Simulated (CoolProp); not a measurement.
A single-stage vapour-compression cycle with the fluid: evaporating at 247.15 K (dew point), condensing at 278.15 K (bubble point), superheat 2 K, subcooling 8 K, compressor efficiency 0.65, no pressure losses. The same conditions are run with several fluids, on thermodynamics alone (safety and materials aside).

The numbers come from the reference Helmholtz-energy equation of state of each fluid (R125: Lemmon 2005; R124: de Vries 1995; CH2F2 (R32): Tillner-Roth 1997; dimethyl ether: Wu 2011; R1224YDZ: Akasaka 2023; R1234ze(E): Thol 2016) in CoolProp.

| fluid | cooling COP | pressure ratio | discharge temperature (K) | refrigerating effect (kJ/kg) | volumetric capacity (kJ/m³) |
|---|---|---|---|---|---|
| R125 | 4.69 | 2.92 | 292.1 | 125 | 2110 |
| R124 | 4.87 | 3.63 | 296.3 | 149 | 547 |
| CH2F2 (R32) | 4.67 | 2.96 | 334.0 | 315 | 2780 |
| dimethyl ether | 4.87 | 3.30 | 313.7 | 417 | 923 |
| R1224YDZ | 4.91 | 4.49 | 298.0 | 165 | 182 |
| R1234ze(E) | 4.85 | 3.51 | 295.1 | 171 | 721 |
